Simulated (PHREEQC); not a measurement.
Part of a PHREEQC output (ion-association model, phreeqc.dat) (species under 1e-09 mol/kgw left out):

```
Initial solution 1.

-----------------------------Solution composition------------------------------

	Elements           Molality       Moles

	Cl                1.520e-03   1.520e-03
	Cu(2)             7.600e-04   7.600e-04
	F                 2.000e-01   2.000e-01

----------------------------Description of solution----------------------------

                                       pH  =   1.844      Charge balance
                                       pe  =   4.000
    Specific Conductance (µS/cm,  25°C)  = 5765
                        Density (g/cm³)  =   0.99878
                               Volume (L)  =   1.00533
                        Activity of water  =   0.996
                 Ionic strength (mol/kgw)  =   1.819e-02
                       Mass of water (kg)  =   1.000e+00
                 Total alkalinity (eq/kg)  =  -2.000e-01
                       Temperature (°C)  =  25.00
                  Electrical balance (eq)  =  -1.139e-14
 Percent error, 100*(Cat-|An|)/(Cat+|An|)  =  -0.00
                               Iterations  =   9
                                  Total H  = 1.112124e+02
                                  Total O  = 5.550622e+01

----------------------------Distribution of species----------------------------

                                               Log       Log       Log    mole V
   Species          Molality    Activity  Molality  Activity     Gamma  cm³/mol

   H+              1.605e-02   1.434e-02    -1.794    -1.844    -0.049      0.00
   H2O             5.551e+01   9.964e-01     1.744    -0.002     0.000     18.07
Cl            1.520e-03
   Cl-             1.518e-03   1.326e-03    -2.819    -2.878    -0.059     18.17
   CuCl+           1.699e-06   1.485e-06    -5.770    -5.828    -0.058      0.73
   CuCl2           1.053e-09   1.057e-09    -8.978    -8.976     0.002     31.02
Cu(2)         7.600e-04
   Cu+2            6.866e-04   4.162e-04    -3.163    -3.381    -0.217    -26.31
   CuF+            7.172e-05   6.278e-05    -4.144    -4.202    -0.058     (0)
   CuCl+           1.699e-06   1.485e-06    -5.770    -5.828    -0.058      0.73
   CuCl2           1.053e-09   1.057e-09    -8.978    -8.976     0.002     31.02
F             2.000e-01
   HF              1.775e-01   1.782e-01    -0.751    -0.749     0.002     12.50
   F-              9.507e-03   8.289e-03    -2.022    -2.081    -0.060     -1.22
   HF2-            6.475e-03   5.668e-03    -2.189    -2.247    -0.058     22.16
   CuF+            7.172e-05   6.278e-05    -4.144    -4.202    -0.058     (0)

------------------------------Saturation indices-------------------------------

  Phase               SI** log IAP   log K(298 K,   1 atm)

  H2(g)           -11.74    -14.84   -3.10  H2
  H2O(g)           -1.50     -0.00    1.50  H2O
  O2(g)           -59.82    -62.71   -2.89  O2

**For a gas, SI = log10(fugacity). Fugacity = pressure * phi / 1 atm.
  For ideal gases, phi = 1.
```

Question: What share of the Cu does its main species hold, and what mean charge does dissolved Cu carry?

Answer: Cu+2 holds 90 % of the Cu; over all its species the charge per Cu is 1.90.

This is a speciation only: nothing precipitates in the calculation. Rows of some solids may be left out of the saturation table. The pe isn't typed and stays at its default of 4, so the indices of metals, sulfur and redox gases mean little. The printed conductance leaves out ions that have no diffusion coefficient in the database.
